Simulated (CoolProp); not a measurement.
A single-stage vapour-compression cycle with the fluid: evaporating at 227.15 K (dew point), condensing at 277.15 K (bubble point), superheat 0 K, subcooling 0 K, compressor efficiency 0.9, no pressure losses. The same conditions are run with several fluids, on thermodynamics alone (safety and materials aside).

The numbers come from the reference Helmholtz-energy equation of state of each fluid (C3F8 (R218): Lemmon 2006; CHF3 (R23): Penoncello 2003; sulfur dioxide: Gao 2016; R124: de Vries 1995; R404A: Lemmon 2003; R1234ze(E): Thol 2016) in CoolProp. Blends and air are pseudo-pure fits.

```tsv
fluid	cooling COP	pressure ratio	discharge temperature (K)	refrigerating effect (kJ/kg)	volumetric capacity (kJ/m³)
C3F8 (R218)	2.72	7.19	277.1	57.6	391
CHF3 (R23)	2.77	4.94	314.5	129	3090
sulfur dioxide	3.28	12.2	399.0	352	180
R124	3.33	10.1	289.2	128	177
R404A	3.11	7.00	292.5	134	719
R1234ze(E)	3.29	9.48	287.4	146	237
```

The compression ends wet for: C3F8 (R218).
